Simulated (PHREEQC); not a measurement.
## Reverse-osmosis permeate (model solution)

A made-up water analysis in mg/L, 25 °C, pH 5.9, pe 0.3:

```tsv
constituent	mg/L
Na	0.317
K	9.49
Ca	0.786
Mg	0.789
Cl	0.851
S(6) as SO4	8.08
Alkalinity as HCO3	10.5
Mn(2)	0.002
Ba	1.47
Si as SiO2	0.00232
Fe(2)	0.00657
```

Valence states are taken as typed.

All values are PHREEQC results (ion-association model, phreeqc.dat), not measurements.

Each row changes one thing in this solution. This is a speciation only: nothing precipitates in the calculation.

```json
[
 {"case": "as made", "CO2 (mol/kgw)": "0.000478", "HCO3- (mol/kgw)": "0.000173", "Ba+2 (mol/kgw)": "1.03e-5", "MgSO4 (mol/kgw)": "5.05e-7", "BaSO4 (mol/kgw)": "3.49e-7", "CaSO4 (mol/kgw)": "2.32e-7", "SI of Quartz (SiO2)": "-3.43"},
 {"case": "all concentrations times 2 at the same typed pH", "CO2 (mol/kgw)": "?", "HCO3- (mol/kgw)": "0.000345", "Ba+2 (mol/kgw)": "2.01e-5", "MgSO4 (mol/kgw)": "1.82e-6", "BaSO4 (mol/kgw)": "1.24e-6", "CaSO4 (mol/kgw)": "8.38e-7", "SI of Quartz (SiO2)": "-3.13"},
 {"case": "temperature from 25 to 50 °C at the same typed pH", "CO2 (mol/kgw)": "?", "HCO3- (mol/kgw)": "0.000173", "Ba+2 (mol/kgw)": "1.03e-5", "MgSO4 (mol/kgw)": "8.89e-7", "BaSO4 (mol/kgw)": "3.44e-7", "CaSO4 (mol/kgw)": "?", "SI of Quartz (SiO2)": "?"},
 {"case": "pH from 5.9 to 6.9 at the same alkalinity", "CO2 (mol/kgw)": "?", "HCO3- (mol/kgw)": "0.000172", "Ba+2 (mol/kgw)": "1.03e-5", "MgSO4 (mol/kgw)": "5.05e-7", "BaSO4 (mol/kgw)": "3.49e-7", "CaSO4 (mol/kgw)": "2.32e-7", "SI of Quartz (SiO2)": "-3.43"}
]
```

Q: Complete the blanks.

A: 
- all concentrations times 2 at the same typed pH, CO2 (mol/kgw): 0.000942
- temperature from 25 to 50 °C at the same typed pH, CO2 (mol/kgw): 0.000410
- temperature from 25 to 50 °C at the same typed pH, CaSO4 (mol/kgw): 2.71e-7
- temperature from 25 to 50 °C at the same typed pH, SI of Quartz (SiO2): -3.77
- pH from 5.9 to 6.9 at the same alkalinity, CO2 (mol/kgw): 4.74e-5

Some of these states are supersaturated (in Barite, for instance). Away from 25 °C the constants follow the database's enthalpies or fits; those with neither stay at their 25 °C values.
